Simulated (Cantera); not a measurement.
A Cantera script and what it prints.

```python
import numpy as np
import cantera as ct

gas_names = """
    C CN CO CO2 C2 CCN CNC C2N2 C2O C3 C3O2 C4 C4N2 C5 N NCO NO NO2 NO3 N2 N2O O O2 O3 Si SiC SiC2 SiN
    SiO SiO2 Si2 Si2C Si2N Si3
""".split()
cond_names = """
    C(gr) Si(cr) Si(L) SiC(b) SiO2(Lqz) SiO2(hqz) SiO2(L) Si2N2O(s) Si3N4(a)
""".split()


# ... load() reads the species with a 1 bar reference pressure and builds the phases ...
atoms = {
    'SiC': {'Si': 1, 'C': 1},
    'N2O': {'N': 2, 'O': 1},
    'N2': {'N': 2},
}
top_T = {'C(gr)': 4500, 'SiC(b)': 3050, 'Si2N2O(s)': 2100, 'Si3N4(a)': 2400}  # K; cautious upper limits of use, not melting points


# ... equilibrate(T, P, feed) seeds the gas with the atoms and calls Mixture.equilibrate('TP', solver="vcs", rtol=1e-11, max_steps=5000) ...
results = []
P = 11000  # Pa
for T in [1048, 1073, 1098, 1123, 1148, 1173, 1198, 1223, 1248, 1273, 1298]:
    for m in [7, 9.4, 13, 17, 23, 31, 42, 56, 76, 100, 140, 190]:
        feed = {'SiC': 1, 'N2O': 2.3, 'N2': m}  # mol
        mix = equilibrate(T, P, feed)
        results.append((T, P, feed, dict(zip(mix.species_names, mix.species_moles))))

for T, P, feed, n in results:
    print(f"{T:7g} {feed['N2']:10.4g}  " + (" + ".join(c for c in cond_names if n.get(c, 0) > 1e-12) or "gas only"))
```

It prints:

```
   1048          7  C(gr) + SiO2(hqz)
   1048        9.4  C(gr) + SiO2(hqz)
   1048         13  C(gr) + SiO2(hqz)
   1048         17  C(gr) + SiO2(hqz)
   1048         23  C(gr) + SiO2(hqz)
   1048         31  C(gr) + SiO2(hqz)
   1048         42  C(gr) + SiO2(hqz)
   1048         56  C(gr) + SiO2(hqz)
   1048         76  C(gr) + SiO2(hqz) + Si2N2O(s)
   1048        100  C(gr) + SiO2(hqz) + Si2N2O(s)
   1048        140  C(gr) + SiO2(hqz) + Si2N2O(s)
   1048        190  C(gr) + SiO2(hqz) + Si2N2O(s)
   1073          7  C(gr) + SiO2(hqz)
   1073        9.4  C(gr) + SiO2(hqz)
   1073         13  C(gr) + SiO2(hqz)
   1073         17  C(gr) + SiO2(hqz)
   1073         23  C(gr) + SiO2(hqz)
   1073         31  C(gr) + SiO2(hqz)
   1073         42  C(gr) + SiO2(hqz) + Si2N2O(s)
   1073         56  C(gr) + SiO2(hqz) + Si2N2O(s)
   1073         76  C(gr) + SiO2(hqz) + Si2N2O(s)
   1073        100  C(gr) + SiO2(hqz) + Si2N2O(s)
   1073        140  SiO2(hqz) + Si2N2O(s)
   1073        190  SiO2(hqz) + Si2N2O(s)
   1098          7  C(gr) + SiO2(hqz)
   1098        9.4  C(gr) + SiO2(hqz)
   1098         13  C(gr) + SiO2(hqz)
   1098         17  C(gr) + SiO2(hqz)
   1098         23  C(gr) + SiO2(hqz)
   1098         31  C(gr) + SiO2(hqz) + Si2N2O(s)
   1098         42  C(gr) + SiO2(hqz) + Si2N2O(s)
   1098         56  C(gr) + SiO2(hqz) + Si2N2O(s)
   1098         76  C(gr) + SiO2(hqz) + Si2N2O(s)
   1098        100  SiO2(hqz) + Si2N2O(s)
   1098        140  SiO2(hqz) + Si2N2O(s)
   1098        190  SiO2(hqz) + Si2N2O(s)
   1123          7  C(gr) + SiO2(hqz)
   1123        9.4  C(gr) + SiO2(hqz)
   1123         13  C(gr) + SiO2(hqz)
   1123         17  C(gr) + SiO2(hqz) + Si2N2O(s)
   1123         23  C(gr) + SiO2(hqz) + Si2N2O(s)
   1123         31  C(gr) + SiO2(hqz) + Si2N2O(s)
   1123         42  C(gr) + SiO2(hqz) + Si2N2O(s)
   1123         56  SiO2(hqz) + Si2N2O(s)
   1123         76  SiO2(hqz) + Si2N2O(s)
   1123        100  SiO2(hqz) + Si2N2O(s)
   1123        140  SiO2(hqz) + Si2N2O(s)
   1123        190  SiO2(hqz) + Si2N2O(s)
   1148          7  C(gr) + SiO2(hqz)
   1148        9.4  C(gr) + SiO2(hqz) + Si2N2O(s)
   1148         13  C(gr) + SiO2(hqz) + Si2N2O(s)
   1148         17  C(gr) + SiO2(hqz) + Si2N2O(s)
   1148         23  C(gr) + SiO2(hqz) + Si2N2O(s)
   1148         31  C(gr) + SiO2(hqz) + Si2N2O(s)
   1148         42  SiO2(hqz) + Si2N2O(s)
   1148         56  SiO2(hqz) + Si2N2O(s)
   1148         76  SiO2(hqz) + Si2N2O(s)
   1148        100  SiO2(hqz) + Si2N2O(s)
   1148        140  SiO2(hqz) + Si2N2O(s)
   1148        190  SiO2(hqz) + Si2N2O(s)
   1173          7  C(gr) + SiO2(hqz) + Si2N2O(s)
   1173        9.4  C(gr) + SiO2(hqz) + Si2N2O(s)
   1173         13  C(gr) + SiO2(hqz) + Si2N2O(s)
   1173         17  C(gr) + SiO2(hqz) + Si2N2O(s)
   1173         23  C(gr) + SiO2(hqz) + Si2N2O(s)
   1173         31  SiO2(hqz) + Si2N2O(s)
   1173         42  SiO2(hqz) + Si2N2O(s)
   1173         56  SiO2(hqz) + Si2N2O(s)
   1173         76  SiO2(hqz) + Si2N2O(s)
   1173        100  SiO2(hqz) + Si2N2O(s)
   1173        140  SiO2(hqz) + Si2N2O(s)
   1173        190  SiO2(hqz) + Si2N2O(s)
   1198          7  C(gr) + SiO2(hqz) + Si2N2O(s)
   1198        9.4  C(gr) + SiO2(hqz) + Si2N2O(s)
   1198         13  C(gr) + SiO2(hqz) + Si2N2O(s)
   1198         17  SiO2(hqz) + Si2N2O(s)
   1198         23  SiO2(hqz) + Si2N2O(s)
   1198         31  SiO2(hqz) + Si2N2O(s)
   1198         42  SiO2(hqz) + Si2N2O(s)
   1198         56  SiO2(hqz) + Si2N2O(s)
   1198         76  SiO2(hqz) + Si2N2O(s)
   1198        100  SiO2(hqz) + Si2N2O(s)
   1198        140  SiO2(hqz) + Si2N2O(s)
   1198        190  SiO2(hqz) + Si2N2O(s)
   1223          7  C(gr) + SiO2(hqz) + Si2N2O(s)
   1223        9.4  C(gr) + SiO2(hqz) + Si2N2O(s)
   1223         13  SiO2(hqz) + Si2N2O(s)
   1223         17  SiO2(hqz) + Si2N2O(s)
   1223         23  SiO2(hqz) + Si2N2O(s)
   1223         31  SiO2(hqz) + Si2N2O(s)
   1223         42  SiO2(hqz) + Si2N2O(s)
   1223         56  SiO2(hqz) + Si2N2O(s)
   1223         76  SiO2(hqz) + Si2N2O(s)
   1223        100  SiO2(hqz) + Si2N2O(s)
   1223        140  SiO2(hqz) + Si2N2O(s)
   1223        190  SiO2(hqz) + Si2N2O(s)
   1248          7  SiO2(hqz) + Si2N2O(s)
   1248        9.4  SiO2(hqz) + Si2N2O(s)
   1248         13  SiO2(hqz) + Si2N2O(s)
   1248         17  SiO2(hqz) + Si2N2O(s)
   1248         23  SiO2(hqz) + Si2N2O(s)
   1248         31  SiO2(hqz) + Si2N2O(s)
   1248         42  SiO2(hqz) + Si2N2O(s)
   1248         56  SiO2(hqz) + Si2N2O(s)
   1248         76  SiO2(hqz) + Si2N2O(s)
   1248        100  SiO2(hqz) + Si2N2O(s)
   1248        140  SiO2(hqz) + Si2N2O(s)
   1248        190  SiO2(hqz) + Si2N2O(s)
   1273          7  SiO2(hqz) + Si2N2O(s)
   1273        9.4  SiO2(hqz) + Si2N2O(s)
   1273         13  SiO2(hqz) + Si2N2O(s)
   1273         17  SiO2(hqz) + Si2N2O(s)
   1273         23  SiO2(hqz) + Si2N2O(s)
   1273         31  SiO2(hqz) + Si2N2O(s)
   1273         42  SiO2(hqz) + Si2N2O(s)
   1273         56  SiO2(hqz) + Si2N2O(s)
   1273         76  SiO2(hqz) + Si2N2O(s)
   1273        100  SiO2(hqz) + Si2N2O(s)
   1273        140  SiO2(hqz) + Si2N2O(s)
   1273        190  SiO2(hqz) + Si2N2O(s)
   1298          7  SiO2(hqz) + Si2N2O(s)
   1298        9.4  SiO2(hqz) + Si2N2O(s)
   1298         13  SiO2(hqz) + Si2N2O(s)
   1298         17  SiO2(hqz) + Si2N2O(s)
   1298         23  SiO2(hqz) + Si2N2O(s)
   1298         31  SiO2(hqz) + Si2N2O(s)
   1298         42  SiO2(hqz) + Si2N2O(s)
   1298         56  SiO2(hqz) + Si2N2O(s)
   1298         76  SiO2(hqz) + Si2N2O(s)
   1298        100  SiO2(hqz) + Si2N2O(s)
   1298        140  SiO2(hqz) + Si2N2O(s)
   1298        190  SiO2(hqz) + Si2N2O(s)
```

Equilibrium computed with Cantera from the NASA thermochemical tables; the gas is ideal and each condensed phase is pure. Mutual solubility and eutectic melting of coexisting phases are not modelled. The tables hold silica as quartz up to 1696 K and as liquid above; real silica turns to tridymite and cristobalite and melts near 1996 K.
